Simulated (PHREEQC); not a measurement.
PHREEQC input (ion-association model, wateq4f.dat):

```
SOLUTION 1
  temp 89
  units mol/kgw
  pH 7 charge
  Br 0.62
  Ca 0.31
END
```

Output (species under 1e-10 mol/kgw left out):

```
Initial solution 1.

-----------------------------Solution composition------------------------------

	Elements           Molality       Moles

	Br                6.200e-01   6.200e-01
	Ca                3.100e-01   3.100e-01

----------------------------Description of solution----------------------------

                                       pH  =   6.162      Charge balance
                                       pe  =   4.000
                        Activity of water  =   0.984
                 Ionic strength (mol/kgw)  =   9.300e-01
                       Mass of water (kg)  =   1.000e+00
                 Total alkalinity (eq/kg)  =   3.582e-14
                       Temperature (°C)  =  89.00
                  Electrical balance (eq)  =   6.333e-14
 Percent error, 100*(Cat-|An|)/(Cat+|An|)  =   0.00
                               Iterations  =   4
                                  Total H  = 1.110124e+02
                                  Total O  = 5.550622e+01

----------------------------Distribution of species----------------------------

                                               Log       Log       Log    mole V
   Species          Molality    Activity  Molality  Activity     Gamma  cm³/mol

   H+              9.554e-07   6.882e-07    -6.020    -6.162    -0.142      0.00
   OH-             9.327e-07   5.100e-07    -6.030    -6.292    -0.262     (0)
   H2O             5.551e+01   9.842e-01     1.744    -0.007     0.000     18.65
Br            6.200e-01
   Br-             6.200e-01   4.663e-01    -0.208    -0.331    -0.124     (0)
Ca            3.100e-01
   Ca+2            3.100e-01   6.190e-02    -0.509    -1.208    -0.700     (0)
   CaOH+           2.274e-08   1.469e-08    -7.643    -7.833    -0.190     (0)

------------------------------Saturation indices-------------------------------

  Phase               SI** log IAP   log K(362 K,   1 atm)

  H2(g)           -20.32    -23.70   -3.38  H2
  H2O(g)           -0.15     -0.01    0.15  H2O
  O2(g)           -24.87    -27.98   -3.11  O2
  Portlandite      -7.68     11.10   18.78  Ca(OH)2

**For a gas, SI = log10(fugacity). Fugacity = pressure * phi / 1 atm.
  For ideal gases, phi = 1.
```

This is a speciation only: nothing precipitates in the calculation. Ionic strength above about 0.7 mol/kgw puts this run outside the model's range. Complexes and solids missing from the database can't appear. Constants without temperature data keep their 25 °C values here. Rows of some solids may be left out of the saturation table. The pe isn't typed and stays at its default of 4, so the indices of metals, sulfur and redox gases mean little. Solids whose constants lack an enthalpy keep their 25 °C log K in the table.
